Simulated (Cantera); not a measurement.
Input: 1 mol CHF3, 0.04 mol Si, held at 725 °C and 8.25 Torr.

These are equilibrium values from Cantera (NASA tables, ideal gas, pure condensed phases), not measurements of a reactor. Gases not in the tables: C2F6 and larger saturated fluorocarbons. Rates play no part.

```json
[
 {"species": "HF", "before": "0.667", "after": "0.667"},
 {"species": "SiF4", "before": "0.0267", "after": "0.240"},
 {"species": "CF4", "before": "0.307", "after": "0.0933"},
 {"species": "C(graphite), mol", "before": "0.540", "after": "0.860"}
]
```
Gas species are given as mole fractions.

Problem. Name the change that produced these shifts.
(A) Si from 0.04 to 0.36 mol
(B) temperature from 725 °C to 1527 °C
(C) Si from 0.04 to 0.026 mol
(D) CHF3 replaced by CH3F

Solution. A, Si from 0.04 to 0.36 mol
